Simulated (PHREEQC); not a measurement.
Synthetic water in mmol/kgw, 25 °C, pH 8.66, pe 11: Na 158; K 2.06; Ca 2.31; Mg 7.14; Cl 525; S(6) 3.61; Alkalinity (meq/kgw) 0.668; O(0) (counted as O atoms) 0.52.

Valence states are taken as typed.

All values are PHREEQC results (ion-association model, wateq4f.dat), not measurements.

Q: Give the saturation index SI = log(IAP/K) of Natron (Na2CO3:10H2O), Epsomite (MgSO4:7H2O), Nahcolite (NaHCO3), Halite (NaCl), before anything precipitates. Which could form?

A: Natron -5.77; Epsomite -3.78; Nahcolite -3.87; Halite -2.99. All of them are undersaturated. (pH 8.66.)
